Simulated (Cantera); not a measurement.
What does this Cantera script print?

```python
import numpy as np
import cantera as ct

gas_names = [...]  # 154 gases of nasa_gas.yaml made of C, Fe, H, N, O, S
cond_names = """
    C(gr) C6H6(L) C7H8(L) C8H18(L),n-octa Fe(a) Fe(c) Fe(d) Fe(L) FeC5O5(L) FeO(s) FeO(L) Fe(OH)2(s)
    Fe(OH)3(s) FeS(a) FeS(b) FeS(c) FeS(L) FeSO4(s) FeS2(s) Fe2O3(s) Fe2S3O12(s) Fe3O4(s) H2O(s) H2O(L)
    H2SO4(L) S(cr1) S(cr2) S(L)
""".split()


# ... load() reads the species with a 1 bar reference pressure and builds the phases ...
atoms = {
    'Fe': {'Fe': 1},
    'H2S': {'H': 2, 'S': 1},
    'N2': {'N': 2},
    'CO2': {'C': 1, 'O': 2},
}
top_T = {'C(gr)': 4500, 'FeSO4(s)': 950, 'FeS2(s)': 1010, 'Fe2O3(s)': 1830, 'Fe2S3O12(s)': 1100, 'Fe3O4(s)': 1870}  # K; cautious upper limits of use, not melting points


# ... equilibrate(T, P, feed) seeds the gas with the atoms and calls Mixture.equilibrate('TP', solver="vcs", rtol=1e-11, max_steps=5000) ...
results = []
P = 97  # Pa
for T in [798, 948, 1098, 1248, 1398, 1548, 1698, 1848, 1998]:
    for m in [0.58, 0.67, 0.77, 0.88, 1, 1.2, 1.3, 1.5, 1.8, 2, 2.4, 2.7]:
        feed = {'Fe': 1, 'H2S': m, 'N2': 40, 'CO2': 0.034}  # mol
        mix = equilibrate(T, P, feed)
        results.append((T, P, feed, dict(zip(mix.species_names, mix.species_moles))))

for T, P, feed, n in results:
    print(f"{T:7g} {feed['H2S']:10.4g}  " + (" + ".join(c for c in cond_names if n.get(c, 0) > 1e-12) or "gas only"))
```

Result:

```
    798       0.58  Fe(a) + FeS(c)
    798       0.67  Fe(a) + FeS(c)
    798       0.77  Fe(a) + FeS(c)
    798       0.88  Fe(a) + FeS(c)
    798          1  Fe(a) + FeS(c)
    798        1.2  FeS(c)
    798        1.3  FeS(c)
    798        1.5  FeS(c)
    798        1.8  FeS(c)
    798          2  FeS(c)
    798        2.4  FeS(c)
    798        2.7  FeS(c)
    948       0.58  Fe(a) + FeS(c)
    948       0.67  Fe(a) + FeS(c)
    948       0.77  Fe(a) + FeS(c)
    948       0.88  Fe(a) + FeS(c)
    948          1  Fe(a) + FeS(c)
    948        1.2  FeS(c)
    948        1.3  FeS(c)
    948        1.5  FeS(c)
    948        1.8  FeS(c)
    948          2  FeS(c)
    948        2.4  FeS(c)
    948        2.7  FeS(c)
   1098       0.58  Fe(a) + FeS(c)
   1098       0.67  Fe(a) + FeS(c)
   1098       0.77  Fe(a) + FeS(c)
   1098       0.88  Fe(a) + FeS(c)
   1098          1  Fe(a) + FeS(c)
   1098        1.2  FeS(c)
   1098        1.3  FeS(c)
   1098        1.5  FeS(c)
   1098        1.8  FeS(c)
   1098          2  FeS(c)
   1098        2.4  FeS(c)
   1098        2.7  FeS(c)
   1248       0.58  Fe(c) + FeS(c)
   1248       0.67  Fe(c) + FeS(c)
   1248       0.77  Fe(c) + FeS(c)
   1248       0.88  Fe(c) + FeS(c)
   1248          1  Fe(c) + FeS(c)
   1248        1.2  FeS(c)
   1248        1.3  FeS(c)
   1248        1.5  FeS(c)
   1248        1.8  FeS(c)
   1248          2  FeS(c)
   1248        2.4  FeS(c)
   1248        2.7  FeS(c)
   1398       0.58  Fe(c) + FeS(c)
   1398       0.67  Fe(c) + FeS(c)
   1398       0.77  Fe(c) + FeS(c)
   1398       0.88  Fe(c) + FeS(c)
   1398          1  Fe(c) + FeS(c)
   1398        1.2  Fe(c) + FeS(c)
   1398        1.3  FeS(c)
   1398        1.5  FeS(c)
   1398        1.8  FeS(c)
   1398          2  FeS(c)
   1398        2.4  FeS(c)
   1398        2.7  FeS(c)
   1548       0.58  Fe(c)
   1548       0.67  Fe(c)
   1548       0.77  Fe(c)
   1548       0.88  Fe(c)
   1548          1  Fe(c)
   1548        1.2  Fe(c)
   1548        1.3  Fe(c)
   1548        1.5  Fe(c)
   1548        1.8  Fe(c)
   1548          2  Fe(c)
   1548        2.4  Fe(c)
   1548        2.7  Fe(c)
   1698       0.58  Fe(d)
   1698       0.67  Fe(d)
   1698       0.77  Fe(d)
   1698       0.88  Fe(d)
   1698          1  Fe(d)
   1698        1.2  Fe(d)
   1698        1.3  Fe(d)
   1698        1.5  Fe(d)
   1698        1.8  Fe(d)
   1698          2  Fe(d)
   1698        2.4  Fe(d)
   1698        2.7  Fe(d)
   1848       0.58  gas only
   1848       0.67  gas only
   1848       0.77  gas only
   1848       0.88  gas only
   1848          1  gas only
   1848        1.2  gas only
   1848        1.3  gas only
   1848        1.5  gas only
   1848        1.8  gas only
   1848          2  gas only
   1848        2.4  gas only
   1848        2.7  gas only
   1998       0.58  gas only
   1998       0.67  gas only
   1998       0.77  gas only
   1998       0.88  gas only
   1998          1  gas only
   1998        1.2  gas only
   1998        1.3  gas only
   1998        1.5  gas only
   1998        1.8  gas only
   1998          2  gas only
   1998        2.4  gas only
   1998        2.7  gas only
```

Cantera equilibrium calculation (NASA polynomials, part measured and part estimated; ideal gas, pure solids and liquids). Metal and sulfide melt together well below either melting point, which pure phases cannot show. Mutual solubility and eutectic melting of coexisting phases are not modelled. FeS: taken at fixed stoichiometry.
